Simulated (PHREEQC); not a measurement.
PHREEQC input (ion-association model, phreeqc.dat):

```
SOLUTION 1
  temp 20
  units mmol/kgw
  pH 7 charge
  F 38.02
  K 5.3
  Si 5.4
  N(-3) 10.8
  Cl 40
END
```

Output (species under 1e-08 mol/kgw left out):

```
Initial solution 1.

-----------------------------Solution composition------------------------------

	Elements           Molality       Moles

	Cl                4.000e-02   4.000e-02
	F                 3.802e-02   3.802e-02
	K                 5.300e-03   5.300e-03
	N(-3)             1.080e-02   1.080e-02
	Si                5.400e-03   5.400e-03

----------------------------Description of solution----------------------------

                                       pH  =   1.530      Charge balance
                                       pe  =   4.000
    Specific Conductance (µS/cm,  20°C)  = 12601
                        Density (g/cm³)  =   0.99967
                               Volume (L)  =   1.00307
                        Activity of water  =   0.998
                 Ionic strength (mol/kgw)  =   5.608e-02
                       Mass of water (kg)  =   1.000e+00
                 Total alkalinity (eq/kg)  =  -6.192e-02
                       Temperature (°C)  =  20.00
                  Electrical balance (eq)  =   6.103e-15
 Percent error, 100*(Cat-|An|)/(Cat+|An|)  =   0.00
                               Iterations  =  11
                                  Total H  = 1.110968e+02
                                  Total O  = 5.550664e+01

----------------------------Distribution of species----------------------------

                                               Log       Log       Log    mole V
   Species          Molality    Activity  Molality  Activity     Gamma  cm³/mol

   H+              3.468e-02   2.948e-02    -1.460    -1.530    -0.071      0.00
   H2O             5.551e+01   9.983e-01     1.744    -0.001     0.000     18.05
Cl            4.000e-02
   Cl-             4.000e-02   3.233e-02    -1.398    -1.490    -0.092     18.09
F             3.802e-02
   HF              6.056e-03   6.135e-03    -2.218    -2.212     0.006     12.26
   SiF6-2          5.295e-03   2.392e-03    -2.276    -2.621    -0.345     42.97
   F-              1.884e-04   1.517e-04    -3.725    -3.819    -0.094     -1.20
   HF2-            4.196e-06   3.423e-06    -5.377    -5.466    -0.088     21.99
K             5.300e-03
   K+              5.300e-03   4.275e-03    -2.276    -2.369    -0.093      9.00
N(-3)         1.080e-02
   NH4+            1.080e-02   8.573e-03    -1.967    -2.067    -0.100     17.95
Si            5.400e-03
   SiF6-2          5.295e-03   2.392e-03    -2.276    -2.621    -0.345     42.97
   H4SiO4          1.055e-04   1.068e-04    -3.977    -3.971     0.006     52.53

------------------------------Saturation indices-------------------------------

  Phase               SI** log IAP   log K(293 K,   1 atm)

  Chalcedony       -0.36     -3.97   -3.61  SiO2
  H2(g)           -11.10    -14.19   -3.09  H2
  H2O(g)           -1.63     -0.00    1.63  H2O
  NH3(g)          -11.84     -9.94    1.90  NH3
  O2(g)           -62.79    -65.64   -2.85  O2
  Quartz            0.09     -3.97   -4.06  SiO2
  SiO2(a)          -1.22     -3.97   -2.75  SiO2
  Sylvite          -4.73     -3.86    0.87  KCl

**For a gas, SI = log10(fugacity). Fugacity = pressure * phi / 1 atm.
  For ideal gases, phi = 1.
```

No solid was allowed to form. The solution is supersaturated, for example in Quartz (slow to form), so a real one may precipitate; this is no full list. SiF6-2 is the database's only silicon fluoride. Rows of some solids may be left out of the saturation table. The pe isn't typed and stays at its default of 4, so the indices of metals, sulfur and redox gases mean little. The printed conductance leaves out ions that have no diffusion coefficient in the database.
